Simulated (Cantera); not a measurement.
Feed: 1 mol C, 2.3 mol CO2, 0.96 mol N2, at 1.00 Torr.

Equilibrium computed with Cantera from the NASA thermochemical tables; the gas is ideal and each condensed phase is pure. Candidate condensed phases: C; 24 gas species. The numbers say what is thermodynamically allowed, not how fast it happens.

log p: log10 of the partial pressure in bar; nothing condenses.

```tsv
T (K)	log p CO	log p CO2	log p N2	log p O	log p O2
1723	-3.20	-3.39	-3.52	-8.48	-8.47
1798	-3.20	-3.39	-3.52	-7.81	-7.77
1873	-3.20	-3.39	-3.52	-7.19	-7.12
1948	-3.20	-3.39	-3.52	-6.61	-6.52
2023	-3.20	-3.39	-3.52	(withheld)	(withheld)
2098	-3.20	-3.40	-3.52	(withheld)	(withheld)
2173	-3.19	-3.42	-3.53	-5.18	-5.07
2248	-3.18	-3.47	-3.54	-4.81	-4.74
2323	-3.16	-3.54	-3.55	-4.50	-4.51
```

Q: Fill in the missing entries.

A: 
- 2023, log p O: -6.09
- 2023, log p O2: -5.98
- 2098, log p O: -5.61
- 2098, log p O2: -5.49
